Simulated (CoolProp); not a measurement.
CHF3 (R23) at 278.38 K and 0.733 MPa flows at 11 m/s in a round tube of 4.6 mm bore and 0.25 µm roughness, fully developed (64/Re and Nu = 3.66 if laminar; Colebrook and Gnielinski if turbulent). Each further row changes one setting.

Computed with CoolProp (reference Helmholtz-energy equation of state, Penoncello 2003).

| case | Reynolds number | Darcy friction factor | pressure drop (Pa/m) | heat-transfer coefficient (W/(m² K)) | mass flow (kg/h) |
|---|---|---|---|---|---|
| as stated | 86500 | 0.0188 | 5930 | 524 | 15.8 |
| velocity 22 m/s | 173000 | 0.0165 | 20800 | 919 | 31.5 |
| diameter 9.2 mm | 173000 | 0.0163 | 2570 | 454 | 63.1 |

Viscosity comes from a separate model (Shan 2000). Thermal conductivity comes from a separate model (Shan 2000).
